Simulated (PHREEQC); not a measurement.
PHREEQC input (ion-association model, wateq4f.dat):

```
SOLUTION_SPECIES
  PO4-3 + 3H+ = H3PO4  # constants of phreeqc.dat
    -log_k 21.721
    -delta_h -10.1 kJ
SOLUTION 1
  temp 60
  units mmol/kgw
  pH 7 charge
  P 23
  Cl 10.4
  Ca 5.2
  As(5) 42
END
```

Output (species under 1e-12 mol/kgw left out):

```
Initial solution 1.

-----------------------------Solution composition------------------------------

	Elements           Molality       Moles

	As(5)             4.200e-02   4.200e-02
	Ca                5.200e-03   5.200e-03
	Cl                1.040e-02   1.040e-02
	P                 2.300e-02   2.300e-02

----------------------------Description of solution----------------------------

                                       pH  =   1.839      Charge balance
                                       pe  =   4.000
                        Activity of water  =   0.998
                 Ionic strength (mol/kgw)  =   3.102e-02
                       Mass of water (kg)  =   1.000e+00
                 Total alkalinity (eq/kg)  =  -6.500e-02
                       Temperature (°C)  =  60.00
                  Electrical balance (eq)  =  -1.415e-11
 Percent error, 100*(Cat-|An|)/(Cat+|An|)  =  -0.00
                               Iterations  =  11
                                  Total H  = 1.112074e+02
                                  Total O  = 5.576622e+01

----------------------------Distribution of species----------------------------

                                               Log       Log       Log    mole V
   Species          Molality    Activity  Molality  Activity     Gamma  cm³/mol

   H+              1.676e-02   1.450e-02    -1.776    -1.839    -0.063      0.00
   OH-             7.680e-12   6.392e-12   -11.115   -11.194    -0.080     (0)
   H2O             5.551e+01   9.984e-01     1.744    -0.001     0.000     18.32
As(5)         4.200e-02
   H3AsO4          3.211e-02   3.234e-02    -1.493    -1.490     0.003     (0)
   H2AsO4-         9.887e-03   8.287e-03    -2.005    -2.082    -0.077     (0)
   HAsO4-2         9.183e-08   4.533e-08    -7.037    -7.344    -0.307     (0)
Ca            5.200e-03
   Ca+2            4.530e-03   2.313e-03    -2.344    -2.636    -0.292     (0)
   CaH2PO4+        6.702e-04   5.665e-04    -3.174    -3.247    -0.073     (0)
   CaHPO4          6.044e-08   6.088e-08    -7.219    -7.216     0.003     (0)
Cl            1.040e-02
   Cl-             1.040e-02   8.665e-03    -1.983    -2.062    -0.079     (0)
P             2.300e-02
   H3PO4           1.613e-02   1.625e-02    -1.792    -1.789     0.003     (0)
   H2PO4-          6.198e-03   5.240e-03    -2.208    -2.281    -0.073     (0)
   CaH2PO4+        6.702e-04   5.665e-04    -3.174    -3.247    -0.073     (0)
   CaHPO4          6.044e-08   6.088e-08    -7.219    -7.216     0.003     (0)
   HPO4-2          5.300e-08   2.674e-08    -7.276    -7.573    -0.297     (0)

------------------------------Saturation indices-------------------------------

  Phase               SI** log IAP   log K(333 K,   1 atm)

  As2O5(cr)       -10.62     -2.98    7.65  As2O5
  Ca3(AsO4)2:4w   -22.65    -41.55  -18.91  Ca3(AsO4)2:4H2O
  H2(g)           -11.68    -14.96   -3.29  H2
  H2O(g)           -0.70     -0.00    0.70  H2O
  Hydroxyapatite  -22.34    -28.54   -6.21  Ca5(PO4)3OH
  O2(g)           -49.28    -52.35   -3.06  O2
  Portlandite     -19.37      1.04   20.41  Ca(OH)2

**For a gas, SI = log10(fugacity). Fugacity = pressure * phi / 1 atm.
  For ideal gases, phi = 1.
```

This is a speciation only: nothing precipitates in the calculation. H3PO4, which wateq4f.dat lacks, is added to it with the constant of phreeqc.dat. Constants without temperature data keep their 25 °C values here. The database has no arsenate complexes of Ca. Rows of some solids may be left out of the saturation table. The pe isn't typed and stays at its default of 4, so the indices of metals, sulfur and redox gases mean little. Solids whose constants lack an enthalpy keep their 25 °C log K in the table.
